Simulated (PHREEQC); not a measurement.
PHREEQC input (Pitzer model, pitzer.dat):

```
SOLUTION 1
  temp 25
  units mol/kgw
  pH 7 charge
  Na 0.83
  S(6) 0.037
  K 0.074
END
```

Output (species under 1e-10 mol/kgw left out):

```
Initial solution 1.

-----------------------------Solution composition------------------------------

	Elements           Molality       Moles

	K                 7.400e-02   7.400e-02
	Na                8.300e-01   8.300e-01
	S(6)              3.700e-02   3.700e-02

----------------------------Description of solution----------------------------

                                       pH  =  13.758      Charge balance
                                       pe  =   4.000
    Specific Conductance (µS/cm,  25°C)  = 137497
                        Density (g/cm³)  =   1.03727
                               Volume (L)  =   1.00229
                        Activity of water  =   0.971
                 Ionic strength (mol/kgw)  =   9.410e-01
                       Mass of water (kg)  =   1.000e+00
                 Total alkalinity (eq/kg)  =   8.300e-01
                       Temperature (°C)  =  25.00
                  Electrical balance (eq)  =  -2.714e-09
 Percent error, 100*(Cat-|An|)/(Cat+|An|)  =  -0.00
                               Iterations  =  16
                         Gamma iterations  =   4
                      Osmotic coefficient  =   0.92643
                         Density of water  =   0.99704
                                  Total H  = 1.118424e+02
                                  Total O  = 5.648422e+01

----------------------------Distribution of species----------------------------

                                                    MacInnes  MacInnes
                                MacInnes       Log       Log       Log    mole V
   Species          Molality    Activity  Molality  Activity     Gamma  cm³/mol

   OH-             8.300e-01   5.629e-01    -0.081    -0.250    -0.169     -2.20
   H2O             5.551e+01   9.709e-01     1.744    -0.013     0.000     18.07
K             7.400e-02
   K+              7.400e-02   5.145e-02    -1.131    -1.289    -0.158      9.81
Na            8.300e-01
   Na+             8.300e-01   5.316e-01    -0.081    -0.274    -0.193     -0.34
S(6)          3.700e-02
   SO4-2           3.700e-02   3.016e-03    -1.432    -2.521    -1.089     19.10

------------------------------Saturation indices-------------------------------

  Phase               SI** log IAP   log K(298 K,   1 atm)

  Arcanite         -3.22     -5.10   -1.88  K2SO4
  Glaserite        -5.38     -9.18   -3.80  NaK3(SO4)2
  H2O(g)           -1.52     -0.01    1.50  H2O
  Mirabilite       -1.96     -3.20   -1.24  Na2SO4:10H2O
  Misenite        -99.69   -110.50  -10.81  K8H6(SO4)7
  Thenardite       -2.77     -3.07   -0.30  Na2SO4

**For a gas, SI = log10(fugacity). Fugacity = pressure * phi / 1 atm.
  For ideal gases, phi = 1.
```

Precipitation was switched off in this run. Rows of some solids may be left out of the saturation table. The pe isn't typed and stays at its default of 4, so the indices of metals, sulfur and redox gases mean little.
